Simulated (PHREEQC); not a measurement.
Part of a PHREEQC output (ion-association model, phreeqc.dat) (species under 1e-09 mol/kgw left out):

```
Initial solution 1.

-----------------------------Solution composition------------------------------

	Elements           Molality       Moles

	C(4)              1.060e-05   1.060e-05  Equilibrium with CO2(g)
	Mn(2)             1.100e-04   1.100e-04
	S(6)              4.011e-02   4.011e-02

----------------------------Description of solution----------------------------

                                       pH  =   1.357      Charge balance
                                       pe  =   4.000
    Specific Conductance (µS/cm,  25°C)  = 18291
                        Density (g/cm³)  =   0.99966
                               Volume (L)  =   1.00428
                        Activity of water  =   0.998
                 Ionic strength (mol/kgw)  =   6.466e-02
                       Mass of water (kg)  =   1.000e+00
                 Total alkalinity (eq/kg)  =  -8.000e-02
                       Total CO2 (mol/kg)  =   1.060e-05
                       Temperature (°C)  =  25.00
                  Electrical balance (eq)  =   6.563e-13
 Percent error, 100*(Cat-|An|)/(Cat+|An|)  =   0.00
                               Iterations  =  17
                                  Total H  = 1.110924e+02
                                  Total O  = 5.566668e+01

----------------------------Distribution of species----------------------------

                                               Log       Log       Log    mole V
   Species          Molality    Activity  Molality  Activity     Gamma  cm³/mol

   H+              5.218e-02   4.400e-02    -1.283    -1.357    -0.074      0.00
   H2O             5.551e+01   9.984e-01     1.744    -0.001     0.000     18.07
C(4)          1.060e-05
   CO2             1.060e-05   1.076e-05    -4.975    -4.968     0.006     34.43
Mn(2)         1.100e-04
   Mn+2            7.776e-05   3.509e-05    -4.109    -4.455    -0.346    -18.52
   MnSO4           3.224e-05   3.273e-05    -4.492    -4.485     0.006     22.54
S(6)          4.011e-02
   HSO4-           2.782e-02   2.243e-02    -1.556    -1.649    -0.094     40.48
   SO4-2           1.225e-02   5.245e-03    -1.912    -2.280    -0.369     15.35
   MnSO4           3.224e-05   3.273e-05    -4.492    -4.485     0.006     22.54

------------------------------Saturation indices-------------------------------

  Phase               SI** log IAP   log K(298 K,   1 atm)

  CO2(g)           -3.50     -4.97   -1.47  CO2	 Pressure   0.0 atm, phi 1.000
  H2(g)           -10.76    -13.86   -3.10  H2
  H2O(g)           -1.50     -0.00    1.50  H2O
  Hausmannite     -55.54      5.49   61.03  Mn3O4
  Manganite       -21.73      3.61   25.34  MnOOH
  O2(g)           -61.76    -64.66   -2.89  O2
  Pyrochroite     -16.94     -1.74   15.20  Mn(OH)2
  Pyrolusite      -32.41      8.97   41.38  MnO2:H2O
  Rhodochrosite   -12.26    -23.39  -11.13  MnCO3

**For a gas, SI = log10(fugacity). Fugacity = pressure * phi / 1 atm.
  For ideal gases, phi = 1.
```

Problem. What share of the Mn does its main species hold, and what mean charge does dissolved Mn carry?

Solution. Mn+2 holds 71 % of the Mn; over all its species the charge per Mn is 1.41.

Precipitation was switched off in this run. Complexes and solids missing from the database can't appear. Rows of some solids may be left out of the saturation table. The pe isn't typed and stays at its default of 4, so the indices of metals, sulfur and redox gases mean little.
